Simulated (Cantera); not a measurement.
Cantera with NASA thermochemical tables; ideal gases at 1 bar, condensed phases pure. Values are per mole of reaction as written; species without (g) are pure solids or liquids, kept so even where they would boil at 1 bar.

2 Cr2O3 + 4 CrN = 4 Cr2N + 3 O2(g)

| T (K) | ΔH° (kJ) | ΔS° (J/K) | ΔG° (kJ) | log10 K |
|---|---|---|---|---|
| 498 | [?] | [?] | [?] | [?] |
| 698 | 2222.2 | 531.0 | 1851.6 | -138.56 |
| 898 | [?] | [?] | [?] | [?] |
| 1098 | [?] | [?] | [?] | [?] |
| 1298 | 2222.2 | 529.5 | 1534.9 | -61.77 |
| 1498 | 2228.0 | 533.7 | 1428.6 | -49.81 |
| 1698 | 2236.6 | 539.0 | 1321.3 | -40.65 |
| 1898 | 2247.8 | 545.3 | 1212.9 | -33.38 |

### Question
Complete the blanks.

### Answer

- 498, ΔH° (kJ): 2227.1
- 498, ΔS° (J/K): 539.3
- 498, ΔG° (kJ): 1958.5
- 498, log10 K: -205.43
- 898, ΔH° (kJ): 2219.2
- 898, ΔS° (J/K): 527.0
- 898, ΔG° (kJ): 1745.9
- 898, log10 K: -101.55
- 1098, ΔH° (kJ): 2219.2
- 1098, ΔS° (J/K): 527.1
- 1098, ΔG° (kJ): 1640.5
- 1098, log10 K: -78.04
